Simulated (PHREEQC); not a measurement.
Part of a PHREEQC output (ion-association model, wateq4f.dat) (species under 1e-09 mol/kgw left out):

```
Initial solution 1.

-----------------------------Solution composition------------------------------

	Elements           Molality       Moles

	C(4)              3.223e-03   3.223e-03  Equilibrium with CO2(g)
	Cl                8.200e-03   8.200e-03
	Li                3.082e-01   3.082e-01
	N(5)              3.000e-01   3.000e-01

----------------------------Description of solution----------------------------

                                       pH  =   4.394      Charge balance
                                       pe  =   4.000
                        Activity of water  =   0.989
                 Ionic strength (mol/kgw)  =   3.083e-01
                       Mass of water (kg)  =   1.000e+00
                 Total alkalinity (eq/kg)  =  -2.880e-17
                       Total CO2 (mol/kg)  =   3.223e-03
                       Temperature (°C)  =  25.00
                  Electrical balance (eq)  =  -4.440e-17
 Percent error, 100*(Cat-|An|)/(Cat+|An|)  =  -0.00
                               Iterations  =  13
                                  Total H  = 1.110125e+02
                                  Total O  = 5.641271e+01

----------------------------Distribution of species----------------------------

                                               Log       Log       Log    mole V
   Species          Molality    Activity  Molality  Activity     Gamma  cm³/mol

   H+              5.161e-05   4.032e-05    -4.287    -4.394    -0.107      0.00
   H2O             5.551e+01   9.895e-01     1.744    -0.005     0.000     18.07
C(4)          3.223e-03
   CO2             3.171e-03   3.405e-03    -2.499    -2.468     0.031     (0)
   HCO3-           5.161e-05   3.716e-05    -4.287    -4.430    -0.143     (0)
Cl            8.200e-03
   Cl-             8.200e-03   5.567e-03    -2.086    -2.254    -0.168     (0)
Li            3.082e-01
   Li+             3.082e-01   2.257e-01    -0.511    -0.646    -0.135     (0)
N(5)          3.000e-01
   NO3-            3.000e-01   1.968e-01    -0.523    -0.706    -0.183     (0)

------------------------------Saturation indices-------------------------------

  Phase               SI** log IAP   log K(298 K,   1 atm)

  CO2(g)           -1.00     -2.47   -1.47  CO2
  H2(g)           -16.79    -19.94   -3.15  H2
  H2O(g)           -1.51     -0.00    1.51  H2O
  O2(g)           -49.62    -52.51   -2.89  O2

**For a gas, SI = log10(fugacity). Fugacity = pressure * phi / 1 atm.
  For ideal gases, phi = 1.
```

Task: What share of the C does its main species hold, and what mean charge does dissolved C carry?

Result: CO2 holds 98 % of the C; over all its species the charge per C is -0.02.

Precipitation was switched off in this run. Rows of some solids may be left out of the saturation table. The pe isn't typed and stays at its default of 4, so the indices of metals, sulfur and redox gases mean little.
